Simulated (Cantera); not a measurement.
**Dilute partial oxidation**

A perfectly stirred reactor is fed with 1.66 % C2H6, 0.411 % O2, 97.9 % N2, at 101000 Pa; it is held at 1000 K, and followed from long to short residence time.

Cantera simulation using GRI-Mech 3.0 (53 species, 325 reactions); the numbers are that mechanism's predictions, not measurements. GRI-Mech 3.0 stops at C3 and has no aromatics, soot or wall deposition, so with more carbon than oxygen in the feed, carbon stays in small species such as C2H2 where larger ones or solid carbon would form.

```tsv
τ (s)	x C2H6	x O2	x HCN	x CH2CO	x CO2	x O	x CO
0.82	0.00493	0.000501	6.80e-12	0.000187	0.000151	1.27e-9	0.00366
0.51	0.00602	0.000701	5.08e-12	0.000188	0.000127	1.65e-9	0.00311
0.32	0.00725	0.000984	3.33e-12	0.000178	9.95e-5	2.04e-9	0.00249
0.20	0.00883	0.00146	1.50e-12	0.000152	6.64e-5	2.30e-9	0.00168
0.13	0.0166	0.00409	<1e-12	3.02e-8	9.77e-10	6.23e-12	1.98e-7
0.080	0.0166	0.00411	<1e-12	3.16e-9	9.02e-11	3.16e-12	3.76e-8
0.050	0.0166	0.00411	<1e-12	4.58e-10	1.28e-11	1.88e-12	7.75e-9
0.031	0.0166	0.00411	<1e-12	8.44e-11	2.82e-12	1.25e-12	1.54e-9
0.020	0.0166	0.00411	<1e-12	2.25e-11	<1e-12	<1e-12	3.42e-10
0.012	0.0166	0.00411	<1e-12	5.87e-12	<1e-12	<1e-12	5.82e-11
0.0077	0.0166	0.00411	<1e-12	1.98e-12	<1e-12	<1e-12	1.25e-11
```
x: mole fraction; the columns are a selection and need not sum to one.
